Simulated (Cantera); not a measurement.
An adiabatic, constant-volume homogeneous reactor starts with 7.26 % C₂H₄, 13.6 % O₂, 79.1 % N₂, equivalence ratio 1.6, at 1148 K and 6.20 bar.

Computed with Cantera and GRI-Mech 3.0 (53 species, 325 reactions). GRI-Mech 3.0 was tuned for natural gas; its chemistry of ethylene as a main component is partial and can be far from experiment.

Q: Predict: time of steepest temperature rise; temperature at 0.500 s; equilibrium temperature; x(O₂) at 0.500 s; x(CO₂) at 0.500 s; x(CO) at 0.500 s; x(HO₂) at 0.500 s; x(OH) at 0.500 s.

A: 
| Quantity | Value |
|---|---|
| time of steepest temperature rise | 4.17 ms |
| temperature at 0.500 s | 2753 K |
| equilibrium temperature | 2753 K |
| x(O₂) at 0.500 s | 7.44e-5 (gas-phase equilibrium 7.44e-5) |
| x(CO₂) at 0.500 s | 0.0291 (gas-phase equilibrium 0.0291) |
| x(CO) at 0.500 s | 0.105 (gas-phase equilibrium 0.105) |
| x(HO₂) at 0.500 s | 1.24e-7 (gas-phase equilibrium 1.24e-7) |
| x(OH) at 0.500 s | 0.00188 (gas-phase equilibrium 0.00188) |
